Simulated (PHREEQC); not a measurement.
PHREEQC input (ion-association model, wateq4f.dat):

```
SOLUTION 1
  temp 90
  units mol/kgw
  pH 7 charge
  S(6) 0.154
  Al 0.016
  Cl 0.0088
  Ca 0.0044
  Na 0.26
END
```

Output (species under 1e-12 mol/kgw left out):

```
Initial solution 1.

-----------------------------Solution composition------------------------------

	Elements           Molality       Moles

	Al                1.600e-02   1.600e-02
	Ca                4.400e-03   4.400e-03
	Cl                8.800e-03   8.800e-03
	Na                2.600e-01   2.600e-01
	S(6)              1.540e-01   1.540e-01

----------------------------Description of solution----------------------------

                                       pH  =   3.919      Charge balance
                                       pe  =   4.000
                        Activity of water  =   0.993
                 Ionic strength (mol/kgw)  =   3.462e-01
                       Mass of water (kg)  =   1.000e+00
                 Total alkalinity (eq/kg)  =   6.033e-12
                       Temperature (°C)  =  90.00
                  Electrical balance (eq)  =  -3.310e-13
 Percent error, 100*(Cat-|An|)/(Cat+|An|)  =  -0.00
                               Iterations  =  11
                                  Total H  = 1.110166e+02
                                  Total O  = 5.612428e+01

----------------------------Distribution of species----------------------------

                                               Log       Log       Log    mole V
   Species          Molality    Activity  Molality  Activity     Gamma  cm³/mol

   H+              1.598e-04   1.204e-04    -3.796    -3.919    -0.123      0.00
   OH-             4.881e-09   3.062e-09    -8.312    -8.514    -0.202     (0)
   H2O             5.551e+01   9.934e-01     1.744    -0.003     0.000     18.66
Al            1.600e-02
   AlSO4+          7.888e-03   5.198e-03    -2.103    -2.284    -0.181     (0)
   Al(SO4)2-       6.215e-03   4.095e-03    -2.207    -2.388    -0.181     (0)
   Al(OH)2+        6.780e-04   4.632e-04    -3.169    -3.334    -0.165     (0)
   AlOH+2          6.652e-04   1.449e-04    -3.177    -3.839    -0.662     (0)
   Al+3            5.402e-04   4.232e-05    -3.267    -4.373    -1.106     (0)
   Al(OH)3         1.127e-05   1.220e-05    -4.948    -4.914     0.035     (0)
   Al(OH)4-        1.738e-06   1.145e-06    -5.760    -5.941    -0.181     (0)
   AlHSO4+2        6.402e-07   1.522e-07    -6.194    -6.818    -0.624     (0)
Ca            4.400e-03
   CaSO4           2.545e-03   2.756e-03    -2.594    -2.560     0.035     (0)
   Ca+2            1.846e-03   4.315e-04    -2.734    -3.365    -0.631     (0)
   CaHSO4+         9.264e-06   6.469e-06    -5.033    -5.189    -0.156     (0)
Cl            8.800e-03
   Cl-             8.800e-03   5.588e-03    -2.056    -2.253    -0.197     (0)
Na            2.600e-01
   Na+             2.287e-01   1.563e-01    -0.641    -0.806    -0.165     (0)
   NaSO4-          3.128e-02   2.137e-02    -1.505    -1.670    -0.165     (0)
S(6)          1.540e-01
   SO4-2           9.795e-02   1.945e-02    -1.009    -1.711    -0.702     (0)
   NaSO4-          3.128e-02   2.137e-02    -1.505    -1.670    -0.165     (0)
   AlSO4+          7.888e-03   5.198e-03    -2.103    -2.284    -0.181     (0)
   Al(SO4)2-       6.215e-03   4.095e-03    -2.207    -2.388    -0.181     (0)
   CaSO4           2.545e-03   2.756e-03    -2.594    -2.560     0.035     (0)
   HSO4-           1.892e-03   1.247e-03    -2.723    -2.904    -0.181     (0)
   CaHSO4+         9.264e-06   6.469e-06    -5.033    -5.189    -0.156     (0)
   AlHSO4+2        6.402e-07   1.522e-07    -6.194    -6.818    -0.624     (0)

------------------------------Saturation indices-------------------------------

  Phase               SI** log IAP   log K(363 K,   1 atm)

  Al(OH)3(a)        0.05      7.38    7.32  Al(OH)3
  Basaluminite     -2.74     19.96   22.70  Al4(OH)10SO4
  Boehmite          2.49      7.38    4.89  AlOOH
  Diaspore          3.74      7.38    3.64  AlOOH
  Gibbsite          2.26      7.38    5.12  Al(OH)3
  Gypsum           -0.29     -5.08   -4.79  CaSO4:2H2O
  H2(g)           -15.84    -19.22   -3.38  H2
  H2O(g)           -0.13     -0.00    0.13  H2O
  Halite           -4.76     -3.06    1.70  NaCl
  Jurbanite         1.06     -2.17   -3.23  AlOHSO4
  Mirabilite       -4.73     -3.35    1.38  Na2SO4:10H2O
  O2(g)           -33.61    -36.72   -3.11  O2
  Portlandite     -14.27      4.47   18.73  Ca(OH)2
  Thenardite       -3.07     -3.32   -0.25  Na2SO4

**For a gas, SI = log10(fugacity). Fugacity = pressure * phi / 1 atm.
  For ideal gases, phi = 1.
```

This is a speciation only: nothing precipitates in the calculation. The solution is supersaturated, for example in Boehmite (slow to form), Gibbsite (slow to form), so a real one may precipitate; this is no full list. Complexes and solids missing from the database can't appear. Away from 25 °C the constants follow the database's enthalpies or fits; those with neither stay at their 25 °C values. Rows of some solids may be left out of the saturation table. The pe isn't typed and stays at its default of 4, so the indices of metals, sulfur and redox gases mean little. Solids whose constants lack an enthalpy keep their 25 °C log K in the table.
